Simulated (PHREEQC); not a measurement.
Predominance of Fe at 25 °C: total Fe 4e-08 mol/kgw, in an inert sodium salt; pH is set by adding NaOH or an inert acid, and the ionic strength runs from 0.010 to 0.14 mol/kgw over the map. No CO2 enters from the air. The second axis is log10 of total F in mol/kgw; Fe is present as Fe(3), under 0.21 atm of O2. The run lets Hematite precipitate or redissolve, and no other solid.  Each point names the form that holds most of the Fe.

Computed with PHREEQC (ion-association model, wateq4f.dat).

### Question
Which form predominates at each of these points? (1) pH 1.5, log total F -5.93; (2) pH 7.5, log total F -4.27; (3) pH 1, log total F -3.02; (4) pH 2, log total F -2.6; (5) pH 2.5, log total F -3.02; (6) pH 1.5, log total F -3.43; (7) pH 7.5, log total F -5.52.

### Answer
(1) Fe+3; (2) Hematite (solid); (3) FeF+2; (4) FeF2+; (5) FeF2+; (6) FeF+2; (7) Hematite (solid).

Phases and species missing from the database can't appear, and slow reactions may keep a real system off this map. Fluoro complexes past AlF4- and FeF3 are missing from the database.
